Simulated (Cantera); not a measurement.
Input (Python, Cantera) and output of one run.

```python
import numpy as np
import cantera as ct

gas_names = [...]  # 139 gases of nasa_gas.yaml made of C, Cu, H, N, O
cond_names = """
    C(gr) C6H6(L) C7H8(L) C8H18(L),n-octa Cu(cr) Cu(L) CuO(s) CuO2H2(s) Cu2O(s) Cu2O(L) H2O(s) H2O(L)
""".split()


# ... load() reads the species with a 1 bar reference pressure and builds the phases ...
atoms = {
    'Cu2O': {'Cu': 2, 'O': 1},
    'CH4': {'C': 1, 'H': 4},
    'N2': {'N': 2},
    'CO': {'C': 1, 'O': 1},
}
top_T = {'C(gr)': 4500, 'CuO(s)': 1390}  # K; cautious upper limits of use, not melting points


# ... equilibrate(T, P, feed) seeds the gas with the atoms and calls Mixture.equilibrate('TP', solver="vcs", rtol=1e-11, max_steps=5000) ...
results = []
feed = {'Cu2O': 1, 'CH4': 3.2, 'N2': 4.2, 'CO': 0.95}  # mol
P = 1000  # Pa
for T in [1573, 1648, 1723, 1798, 1873, 1948, 2023, 2098, 2173, 2248, 2323, 2398, 2473, 2548]:
    mix = equilibrate(T, P, feed)
    results.append((T, P, feed, dict(zip(mix.species_names, mix.species_moles))))
    x = sorted(zip(gas.X, gas.species_names), reverse=True)
    print(f"T = {T:g} K  P = {P:g} Pa  gas = {mix.phase_moles(0):.4g} mol")
    print("   x: " + "  ".join(f"{s} {v:.3e}" for v, s in x if v > 1e-05))
    print("   condensed (mol): " + ("  ".join(f"{mix.phase(i).name} {mix.phase_moles(i):.4g}"
          for i in range(1, mix.n_phases) if mix.phase_moles(i) > 1e-12) or "none"))
```

Output:

```
T = 1573 K  P = 1000 Pa  gas = 12.59 mol
   x: H2 5.080e-01  N2 3.334e-01  CO 1.549e-01  Cu 2.652e-03  HCN 7.106e-04  H 2.898e-04  HNC 1.503e-05  C2H2,acetylene 1.049e-05
   condensed (mol): C(gr) 2.191  Cu(L) 1.967
T = 1648 K  P = 1000 Pa  gas = 12.65 mol
   x: H2 5.048e-01  N2 3.313e-01  CO 1.541e-01  Cu 7.899e-03  HCN 1.117e-03  H 6.327e-04  HNC 2.918e-05  C2H2,acetylene 2.258e-05
   condensed (mol): C(gr) 2.185  Cu(L) 1.9
T = 1723 K  P = 1000 Pa  gas = 12.83 mol
   x: H2 4.972e-01  N2 3.264e-01  CO 1.520e-01  Cu 2.134e-02  HCN 1.671e-03  H 1.286e-03  HNC 5.292e-05  C2H2,acetylene 4.500e-05  Cu2 2.884e-05
   condensed (mol): C(gr) 2.177  Cu(L) 1.725
T = 1798 K  P = 1000 Pa  gas = 13.27 mol
   x: H2 4.798e-01  N2 3.153e-01  CO 1.470e-01  Cu 5.291e-02  H 2.439e-03  HCN 2.365e-03  Cu2 1.006e-04  HNC 8.934e-05  C2H2,acetylene 8.277e-05
   condensed (mol): C(gr) 2.165  Cu(L) 1.295
T = 1873 K  P = 1000 Pa  gas = 14.33 mol
   x: H2 4.427e-01  N2 2.915e-01  CO 1.361e-01  Cu 1.217e-01  H 4.294e-03  HCN 3.104e-03  Cu2 3.155e-04  C2H2,acetylene 1.382e-04  HNC 1.379e-04
   condensed (mol): C(gr) 2.15  Cu(L) 0.2469
T = 1948 K  P = 1000 Pa  gas = 14.6 mol
   x: H2 4.322e-01  N2 2.855e-01  Cu 1.365e-01  CO 1.336e-01  H 7.429e-03  HCN 4.197e-03  Cu2 2.448e-04  C2H2,acetylene 2.329e-04  HNC 2.165e-04
   condensed (mol): C(gr) 2.129
T = 2023 K  P = 1000 Pa  gas = 14.64 mol
   x: H2 4.276e-01  N2 2.839e-01  Cu 1.363e-01  CO 1.332e-01  H 1.242e-02  HCN 5.619e-03  C2H2,acetylene 3.820e-04  HNC 3.328e-04  Cu2 1.560e-04
   condensed (mol): C(gr) 2.102
T = 2098 K  P = 1000 Pa  gas = 14.7 mol
   x: H2 4.210e-01  N2 2.819e-01  Cu 1.359e-01  CO 1.327e-01  H 1.997e-02  HCN 7.336e-03  C2H2,acetylene 6.009e-04  HNC 4.938e-04  Cu2 1.022e-04  CN 1.014e-05
   condensed (mol): C(gr) 2.067
T = 2173 K  P = 1000 Pa  gas = 14.78 mol
   x: H2 4.117e-01  N2 2.792e-01  Cu 1.352e-01  CO 1.320e-01  H 3.096e-02  HCN 9.348e-03  C2H2,acetylene 9.084e-04  HNC 7.089e-04  Cu2 6.859e-05  CN 2.379e-05
   condensed (mol): C(gr) 2.024
T = 2248 K  P = 1000 Pa  gas = 14.9 mol
   x: H2 3.988e-01  N2 2.756e-01  Cu 1.342e-01  CO 1.309e-01  H 4.640e-02  HCN 1.163e-02  C2H2,acetylene 1.321e-03  HNC 9.859e-04  CN 5.259e-05  Cu2 4.697e-05
   condensed (mol): C(gr) 1.971
T = 2323 K  P = 1000 Pa  gas = 15.06 mol
   x: H2 3.818e-01  N2 2.711e-01  Cu 1.328e-01  CO 1.295e-01  H 6.729e-02  HCN 1.414e-02  C2H2,acetylene 1.849e-03  HNC 1.329e-03  CN 1.101e-04  Cu2 3.271e-05  C2H 1.559e-05
   condensed (mol): C(gr) 1.909
T = 2398 K  P = 1000 Pa  gas = 15.27 mol
   x: H2 3.600e-01  N2 2.656e-01  Cu 1.309e-01  CO 1.277e-01  H 9.453e-02  HCN 1.678e-02  C2H2,acetylene 2.487e-03  HNC 1.738e-03  CN 2.195e-04  C2H 3.740e-05  Cu2 2.309e-05  C2N2 1.090e-05
   condensed (mol): C(gr) 1.835
T = 2473 K  P = 1000 Pa  gas = 15.56 mol
   x: H2 3.330e-01  N2 2.590e-01  H 1.287e-01  Cu 1.285e-01  CO 1.254e-01  HCN 1.942e-02  C2H2,acetylene 3.211e-03  HNC 2.204e-03  CN 4.181e-04  C2H 8.408e-05  C3 3.250e-05  C2N2 1.707e-05  Cu2 1.647e-05  C4H2 1.277e-05  C 1.144e-05
   condensed (mol): C(gr) 1.751
T = 2548 K  P = 1000 Pa  gas = 15.91 mol
   x: H2 3.010e-01  N2 2.513e-01  H 1.697e-01  Cu 1.257e-01  CO 1.226e-01  HCN 2.191e-02  C2H2,acetylene 3.971e-03  HNC 2.708e-03  CN 7.639e-04  C2H 1.776e-04  C3 1.034e-04  C 3.179e-05  C2N2 2.588e-05  C4H2 2.167e-05  Cu2 1.185e-05
   condensed (mol): C(gr) 1.656
```

These are equilibrium values from Cantera (NASA tables, ideal gas, pure condensed phases), not measurements of a reactor.
